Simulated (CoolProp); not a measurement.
R1123 at 272.92 K and 1.93 MPa is throttled through a valve to 0.547 MPa with no heat exchange. Each further row changes one setting.

Computed with CoolProp (reference Helmholtz-energy equation of state, Akasaka 2020).

| case | temperature change (K) | final phase | final density (kg/m³) |
|---|---|---|---|
| as stated | -21.2 | two-phase, vapour fraction 0.156 | 140 |
| outlet pressure 0.164 MPa | -51.2 | two-phase, vapour fraction 0.323 | 23.5 |
| outlet pressure 0.711 MPa | -13.4 | two-phase, vapour fraction 0.104 | 246 |
